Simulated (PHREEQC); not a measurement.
Part of a PHREEQC output (ion-association model, wateq4f.dat) (species under 1e-09 mol/kgw left out):

```
Initial solution 1.

-----------------------------Solution composition------------------------------

	Elements           Molality       Moles

	Na                2.400e-01   2.400e-01
	S(6)              2.600e-01   2.600e-01
	Zn                1.300e-01   1.300e-01

----------------------------Description of solution----------------------------

                                       pH  =   2.344      Charge balance
                                       pe  =   4.000
                        Activity of water  =   0.992
                 Ionic strength (mol/kgw)  =   4.958e-01
                       Mass of water (kg)  =   1.000e+00
                 Total alkalinity (eq/kg)  =  -2.000e-02
                       Temperature (°C)  =  25.00
                  Electrical balance (eq)  =  -6.126e-11
 Percent error, 100*(Cat-|An|)/(Cat+|An|)  =  -0.00
                               Iterations  =  10
                                  Total H  = 1.110324e+02
                                  Total O  = 5.654622e+01

----------------------------Distribution of species----------------------------

                                               Log       Log       Log    mole V
   Species          Molality    Activity  Molality  Activity     Gamma  cm³/mol

   H+              5.921e-03   4.527e-03    -2.228    -2.344    -0.117      0.00
   H2O             5.551e+01   9.916e-01     1.744    -0.004     0.000     18.07
Na            2.400e-01
   Na+             2.163e-01   1.534e-01    -0.665    -0.814    -0.149     (0)
   NaSO4-          2.368e-02   1.640e-02    -1.626    -1.785    -0.160     (0)
S(6)          2.600e-01
   SO4-2           1.035e-01   2.133e-02    -0.985    -1.671    -0.686     (0)
   ZnSO4           5.061e-02   5.673e-02    -1.296    -1.246     0.050     (0)
   Zn(SO4)2-2      3.406e-02   9.835e-03    -1.468    -2.007    -0.540     (0)
   NaSO4-          2.368e-02   1.640e-02    -1.626    -1.785    -0.160     (0)
   HSO4-           1.408e-02   9.389e-03    -1.851    -2.027    -0.176     (0)
Zn            1.300e-01
   ZnSO4           5.061e-02   5.673e-02    -1.296    -1.246     0.050     (0)
   Zn+2            4.533e-02   1.134e-02    -1.344    -1.945    -0.602     (0)
   Zn(SO4)2-2      3.406e-02   9.835e-03    -1.468    -2.007    -0.540     (0)
   ZnOH+           3.717e-09   2.725e-09    -8.430    -8.565    -0.135     (0)

------------------------------Saturation indices-------------------------------

  Phase               SI** log IAP   log K(298 K,   1 atm)

  Bianchite        -1.87     -3.64   -1.76  ZnSO4:6H2O
  Goslarite        -1.68     -3.64   -1.96  ZnSO4:7H2O
  H2(g)           -12.69    -15.84   -3.15  H2
  H2O(g)           -1.51     -0.00    1.51  H2O
  Mirabilite       -2.22     -3.34   -1.11  Na2SO4:10H2O
  O2(g)           -57.82    -60.71   -2.89  O2
  Thenardite       -3.12     -3.30   -0.18  Na2SO4
  Zincite(c)       -8.40      2.74   11.14  ZnO
  Zincosite        -6.63     -3.62    3.01  ZnSO4
  Zn(OH)2-a        -9.71      2.74   12.45  Zn(OH)2
  Zn(OH)2-b        -9.01      2.74   11.75  Zn(OH)2
  Zn(OH)2-c        -9.46      2.74   12.20  Zn(OH)2
  Zn(OH)2-e        -8.76      2.74   11.50  Zn(OH)2
  Zn(OH)2-g        -8.97      2.74   11.71  Zn(OH)2
  Zn2(OH)2SO4      -8.38     -0.88    7.50  Zn2(OH)2SO4
  Zn3O(SO4)2      -23.51     -4.49   19.02  ZnO:2ZnSO4
  Zn4(OH)6SO4     -23.81      4.59   28.40  Zn4(OH)6SO4
  ZnMetal         -35.70     -9.95   25.76  Zn
  ZnO(a)           -8.57      2.74   11.31  ZnO
  ZnSO4:H2O        -3.05     -3.62   -0.57  ZnSO4:H2O

**For a gas, SI = log10(fugacity). Fugacity = pressure * phi / 1 atm.
  For ideal gases, phi = 1.
```

Question: What share of the Na does its main species hold, and what mean charge does dissolved Na carry?

Answer: Na+ holds 90 % of the Na; over all its species the charge per Na is 0.80.

This is a speciation only: nothing precipitates in the calculation. Rows of some solids may be left out of the saturation table. The pe isn't typed and stays at its default of 4, so the indices of metals, sulfur and redox gases mean little.
